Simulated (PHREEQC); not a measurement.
Consider water at 25 °C with 0.00084 mol/kgw CuSO4 and 6.9e-06 mol/kgw NaCl. Closed to the air; pH follows from the charge balance.

Equilibrium calculation in PHREEQC: ion-association model, wateq4f.dat.

### Question
Give the saturation index SI = log(IAP/K) of Cu(OH)2 (Cu(OH)2), Tenorite (CuO), Antlerite (Cu3(OH)4SO4), Atacamite (Cu2(OH)3Cl), Brochantite (Cu4(OH)6SO4), Chalcanthite (CuSO4:5H2O), before anything precipitates. Which could form?

### Answer
Cu(OH)2 -1.14; Tenorite -0.12; Antlerite +0.27; Atacamite -2.89; Brochantite +0.72; Chalcanthite -3.80. Supersaturated: Antlerite, Brochantite. (pH 5.36.)
